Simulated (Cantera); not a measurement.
## Reactions in the system C-Cl-H-Ti

Standard-state values (1 bar) from the NASA 1993 polynomials, evaluated with Cantera. Values are per mole of reaction as written; species without (g) are pure solids or liquids, kept so even where they would boil at 1 bar. TiC: taken at fixed stoichiometry.

H2(g) + 6 Cl2(g) + 2 TiC ⇌ 2 TiCl3 + 2 CHCl3(g)

```tsv
T (K)	ΔH° (kJ)	ΔS° (J/K)	ΔG° (kJ)	log10 K
350	-1279.9	-642.9	-1054.9	157.43
375	-1279.3	-641.3	-1038.8	144.69
400	-1278.7	-639.8	-1022.8	133.56
425	-1278.1	-638.4	-1006.8	123.74
450	-1277.5	-637.0	-990.9	115.02
475	-1276.9	-635.7	-975.0	107.21
500	-1276.3	-634.3	-959.1	100.19
```

4 C3H8(g) + 3 TiCl4 ⇌ 2 CHCl3(g) + 3 TiCl2 + 5 C2H6(g)

```
T (K)  ΔH° (kJ)  ΔS° (J/K)  ΔG° (kJ)  log10 K
-----  --------  ---------  --------  -------
350       653.3      140.9     603.9   -90.13
375       650.2      132.6     600.5   -83.65
400       647.3      124.9     597.3   -78.00
425       644.3      117.8     594.3   -73.04
450       641.4      111.2     591.4   -68.65
475       638.6      105.0     588.7   -64.74
500       635.8       99.2     586.2   -61.24
```
